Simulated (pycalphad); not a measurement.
Computed with pycalphad from the COST 507 light-alloy database (1999), at 1 atm. These are 1990s assessments: newer ones move some temperatures and phases. Phase fractions are per mole of atoms. Diffusion is slow at the low end, where real alloys seldom reach equilibrium.

Give the equilibrium state of Hf-0.44B (at.%) at 1000 K.


```
T = 1000.00 K, P = 101325 Pa, N = 1 mol of atoms
G = -57766 J/mol, H = 19108 J/mol, S = 76.87 J/(mol K)  (SER reference)
chemical potentials (J/mol): Hf -57272, B -169524
phase             fraction      x(Hf)       x(B)
HCP_A3              0.9916     0.9998   0.000194
BM                  0.0084     0.5000     0.5000
```

Give the equilibrium state of Hf-0.44B (at.%) at 2350 K.


```
T = 2350.00 K, P = 101325 Pa, N = 1 mol of atoms
G = -185013 J/mol, H = 72789 J/mol, S = 109.70 J/(mol K)  (SER reference)
chemical potentials (J/mol): Hf -184742, B -246385
phase             fraction      x(Hf)       x(B)
BCC_A2              0.9961     0.9959     0.0041
LIQUID              0.0039     0.9194     0.0806
```

Database names, with the compositions (at.%) that they take in these runs: BM: Hf 50 B 50. BCC_A2 is bcc; HCP_A3 is hcp.
